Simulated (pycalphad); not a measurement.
Phase fractions of Al-4.52Si-0.29C (at.%)

Computed with pycalphad from the COST 507 light-alloy database (1999), at 1 atm. The data set is of 1999 and partly superseded. Phase fractions are per mole of atoms.

```json
[
 {"T (K)": "1800", "LIQUID": "1.000", "AL4C3": "-", "AL8SIC7": "-", "FCC_A1": "-", "DIAMOND_A4": "-", "AL4SIC4": "-"},
 {"T (K)": "1750", "LIQUID": "0.998", "AL4C3": "0.002", "AL8SIC7": "-", "FCC_A1": "-", "DIAMOND_A4": "-", "AL4SIC4": "-"},
 {"T (K)": "1700", "LIQUID": "0.996", "AL4C3": "0.004", "AL8SIC7": "-", "FCC_A1": "-", "DIAMOND_A4": "-", "AL4SIC4": "-"},
 {"T (K)": "1650", "LIQUID": "0.995", "AL4C3": "0.005", "AL8SIC7": "-", "FCC_A1": "-", "DIAMOND_A4": "-", "AL4SIC4": "-"},
 {"T (K)": "1600", "LIQUID": "0.994", "AL4C3": "0.006", "AL8SIC7": "-", "FCC_A1": "-", "DIAMOND_A4": "-", "AL4SIC4": "-"},
 {"T (K)": "1550", "LIQUID": "0.994", "AL4C3": "0.006", "AL8SIC7": "-", "FCC_A1": "-", "DIAMOND_A4": "-", "AL4SIC4": "-"},
 {"T (K)": "1500", "LIQUID": "0.993", "AL4C3": "0.007", "AL8SIC7": "-", "FCC_A1": "-", "DIAMOND_A4": "-", "AL4SIC4": "-"},
 {"T (K)": "1450", "LIQUID": "0.993", "AL4C3": "0.007", "AL8SIC7": "-", "FCC_A1": "-", "DIAMOND_A4": "-", "AL4SIC4": "-"},
 {"T (K)": "1400", "LIQUID": "0.993", "AL4C3": "0.007", "AL8SIC7": "-", "FCC_A1": "-", "DIAMOND_A4": "-", "AL4SIC4": "-"},
 {"T (K)": "1350", "LIQUID": "0.993", "AL4C3": "0.007", "AL8SIC7": "-", "FCC_A1": "-", "DIAMOND_A4": "-", "AL4SIC4": "-"},
 {"T (K)": "1300", "LIQUID": "0.993", "AL4C3": "0.007", "AL8SIC7": "-", "FCC_A1": "-", "DIAMOND_A4": "-", "AL4SIC4": "-"},
 {"T (K)": "1250", "LIQUID": "0.993", "AL4C3": "-", "AL8SIC7": "0.007", "FCC_A1": "-", "DIAMOND_A4": "-", "AL4SIC4": "-"},
 {"T (K)": "1200", "LIQUID": "0.993", "AL4C3": "-", "AL8SIC7": "0.007", "FCC_A1": "-", "DIAMOND_A4": "-", "AL4SIC4": "-"},
 {"T (K)": "1150", "LIQUID": "0.993", "AL4C3": "-", "AL8SIC7": "0.007", "FCC_A1": "-", "DIAMOND_A4": "-", "AL4SIC4": "-"},
 {"T (K)": "1100", "LIQUID": "0.993", "AL4C3": "-", "AL8SIC7": "0.007", "FCC_A1": "-", "DIAMOND_A4": "-", "AL4SIC4": "-"},
 {"T (K)": "1050", "LIQUID": "0.993", "AL4C3": "-", "AL8SIC7": "0.007", "FCC_A1": "-", "DIAMOND_A4": "-", "AL4SIC4": "-"},
 {"T (K)": "1000", "LIQUID": "0.993", "AL4C3": "-", "AL8SIC7": "0.007", "FCC_A1": "-", "DIAMOND_A4": "-", "AL4SIC4": "-"},
 {"T (K)": "950", "LIQUID": "0.993", "AL4C3": "-", "AL8SIC7": "0.007", "FCC_A1": "-", "DIAMOND_A4": "-", "AL4SIC4": "-"},
 {"T (K)": "900", "LIQUID": "0.838", "AL4C3": "-", "AL8SIC7": "0.007", "FCC_A1": "0.155", "DIAMOND_A4": "-", "AL4SIC4": "-"},
 {"T (K)": "850", "LIQUID": "-", "AL4C3": "-", "AL8SIC7": "-", "FCC_A1": "0.963", "DIAMOND_A4": "0.030", "AL4SIC4": "0.007"},
 {"T (K)": "800", "LIQUID": "-", "AL4C3": "-", "AL8SIC7": "-", "FCC_A1": "0.958", "DIAMOND_A4": "0.035", "AL4SIC4": "0.007"},
 {"T (K)": "750", "LIQUID": "-", "AL4C3": "-", "AL8SIC7": "-", "FCC_A1": "0.955", "DIAMOND_A4": "0.039", "AL4SIC4": "0.007"},
 {"T (K)": "700", "LIQUID": "-", "AL4C3": "-", "AL8SIC7": "-", "FCC_A1": "0.952", "DIAMOND_A4": "0.041", "AL4SIC4": "0.007"},
 {"T (K)": "650", "LIQUID": "-", "AL4C3": "-", "AL8SIC7": "0.007", "FCC_A1": "0.950", "DIAMOND_A4": "0.043", "AL4SIC4": "-"},
 {"T (K)": "600", "LIQUID": "-", "AL4C3": "-", "AL8SIC7": "0.007", "FCC_A1": "0.949", "DIAMOND_A4": "0.044", "AL4SIC4": "-"},
 {"T (K)": "550", "LIQUID": "-", "AL4C3": "-", "AL8SIC7": "0.007", "FCC_A1": "0.949", "DIAMOND_A4": "0.044", "AL4SIC4": "-"},
 {"T (K)": "500", "LIQUID": "-", "AL4C3": "-", "AL8SIC7": "0.007", "FCC_A1": "0.949", "DIAMOND_A4": "0.045", "AL4SIC4": "-"}
]
```

Database names, with the compositions (at.%) that they take in these runs: AL4C3: Al 57 C 43; AL8SIC7: Al 50 C 44 Si 6; AL4SIC4: Al 44 C 44 Si 11. FCC_A1 is fcc; DIAMOND_A4 is diamond (Si).
